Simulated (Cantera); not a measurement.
# Adiabatic ignition

An adiabatic, constant-volume homogeneous reactor starts with C2H4 : O2 : N2 = 1 : 2.5 : 9.4 (molar parts), equivalence ratio 1.2, at 1448 K and 1.00 atm.

Computed with Cantera and GRI-Mech 3.0 (53 species, 325 reactions). GRI-Mech 3.0 was tuned for natural gas; its chemistry of ethylene as a main component is partial and can be far from experiment. Above 3000 K some thermodynamic fits are extrapolated.

```json
[
 {"t (s)": "1.00e-6", "T (K)": "1448", "P (bar)": "1.01", "x C2H4": "0.0775", "x O2": "0.194", "x H2O": "7.83e-11", "x CO": "3.92e-10", "x NO": "<1e-12"},
 {"t (s)": "3.74e-6", "T (K)": "1448", "P (bar)": "1.01", "x C2H4": "0.0775", "x O2": "0.194", "x H2O": "2.83e-9", "x CO": "7.81e-9", "x NO": "<1e-12"},
 {"t (s)": "1.40e-5", "T (K)": "1448", "P (bar)": "1.01", "x C2H4": "0.0775", "x O2": "0.194", "x H2O": "4.68e-7", "x CO": "1.12e-6", "x NO": "<1e-12"},
 {"t (s)": "5.23e-5", "T (K)": "2910", "P (bar)": "2.25", "x C2H4": "<1e-12", "x O2": "0.0192", "x H2O": "0.0878", "x CO": "0.0969", "x NO": "0.000666"},
 {"t (s)": "0.000196", "T (K)": "3039", "P (bar)": "2.33", "x C2H4": "<1e-12", "x O2": "0.0151", "x H2O": "0.0944", "x CO": "0.0953", "x NO": "0.00745"},
 {"t (s)": "0.000731", "T (K)": "3032", "P (bar)": "2.32", "x C2H4": "<1e-12", "x O2": "0.0139", "x H2O": "0.0946", "x CO": "0.0958", "x NO": "0.0117"},
 {"t (s)": "0.00273", "T (K)": "3032", "P (bar)": "2.32", "x C2H4": "<1e-12", "x O2": "0.0139", "x H2O": "0.0946", "x CO": "0.0958", "x NO": "0.0117"},
 {"t (s)": "0.0102", "T (K)": "3032", "P (bar)": "2.32", "x C2H4": "<1e-12", "x O2": "0.0139", "x H2O": "0.0946", "x CO": "0.0958", "x NO": "0.0117"},
 {"t (s)": "0.0382", "T (K)": "3032", "P (bar)": "2.32", "x C2H4": "<1e-12", "x O2": "0.0139", "x H2O": "0.0946", "x CO": "0.0958", "x NO": "0.0117"},
 {"t (s)": "0.143", "T (K)": "3032", "P (bar)": "2.32", "x C2H4": "<1e-12", "x O2": "0.0139", "x H2O": "0.0946", "x CO": "0.0958", "x NO": "0.0117"},
 {"t (s)": "0.535", "T (K)": "3032", "P (bar)": "2.32", "x C2H4": "<1e-12", "x O2": "0.0139", "x H2O": "0.0946", "x CO": "0.0958", "x NO": "0.0117"},
 {"t (s)": "2.00", "T (K)": "3032", "P (bar)": "2.32", "x C2H4": "<1e-12", "x O2": "0.0139", "x H2O": "0.0946", "x CO": "0.0958", "x NO": "0.0117"}
]
```
x: mole fraction; the columns are a selection and need not sum to one.

```yaml
time_of_steepest_temperature_rise: 38.6 µs
temperature at 2.00 s: 3032 K
equilibrium_temperature: 3032 K
x(C2H4) at 2.00 s: <1e-12 (gas-phase equilibrium <1e-12)
x(O2) at 2.00 s: 0.0139 (gas-phase equilibrium 0.0139)
x(H2O) at 2.00 s: 0.0946 (gas-phase equilibrium 0.0946)
```
